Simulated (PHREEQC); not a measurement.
Part of a PHREEQC output (ion-association model, wateq4f.dat) (species under 1e-09 mol/kgw left out):

```
Initial solution 1.

-----------------------------Solution composition------------------------------

	Elements           Molality       Moles

	K                 1.960e-02   1.960e-02
	P                 8.600e-03   8.600e-03

----------------------------Description of solution----------------------------

                                       pH  =   9.624      Charge balance
                                       pe  =   4.000
                        Activity of water  =   0.999
                 Ionic strength (mol/kgw)  =   2.812e-02
                       Mass of water (kg)  =   1.000e+00
                 Total alkalinity (eq/kg)  =   1.100e-02
                       Temperature (°C)  =  95.00
                  Electrical balance (eq)  =  -2.093e-11
 Percent error, 100*(Cat-|An|)/(Cat+|An|)  =  -0.00
                               Iterations  =  10
                                  Total H  = 1.110232e+02
                                  Total O  = 5.554291e+01

----------------------------Distribution of species----------------------------

                                               Log       Log       Log    mole V
   Species          Molality    Activity  Molality  Activity     Gamma  cm³/mol

   OH-             2.294e-03   1.896e-03    -2.639    -2.722    -0.083     (0)
   H2O             5.551e+01   9.995e-01     1.744    -0.000     0.000     18.73
K             1.960e-02
   K+              1.945e-02   1.609e-02    -1.711    -1.793    -0.082     (0)
   KHPO4-          1.525e-04   1.280e-04    -3.817    -3.893    -0.076     (0)
P             8.600e-03
   HPO4-2          8.315e-03   4.082e-03    -2.080    -2.389    -0.309     (0)
   KHPO4-          1.525e-04   1.280e-04    -3.817    -3.893    -0.076     (0)
   PO4-3           1.191e-04   2.403e-05    -3.924    -4.619    -0.695     (0)
   H2PO4-          1.355e-05   1.137e-05    -4.868    -4.944    -0.076     (0)

------------------------------Saturation indices-------------------------------

  Phase               SI** log IAP   log K(368 K,   1 atm)

  H2(g)           -27.25    -30.64   -3.40  H2
  H2O(g)           -0.04     -0.00    0.04  H2O
  O2(g)            -9.68    -12.80   -3.11  O2

**For a gas, SI = log10(fugacity). Fugacity = pressure * phi / 1 atm.
  For ideal gases, phi = 1.
```

Q: What share of the P does its main species hold, and what mean charge does dissolved P carry?

A: HPO4-2 holds 97 % of the P; over all its species the charge per P is -1.99.

No solid was allowed to form. Species that the database lacks are ignored. H3PO4, which wateq4f.dat lacks, is added to it with the constant of phreeqc.dat. Constants without temperature data keep their 25 °C values here. Rows of some solids may be left out of the saturation table. The pe isn't typed and stays at its default of 4, so the indices of metals, sulfur and redox gases mean little. Solids whose constants lack an enthalpy keep their 25 °C log K in the table.
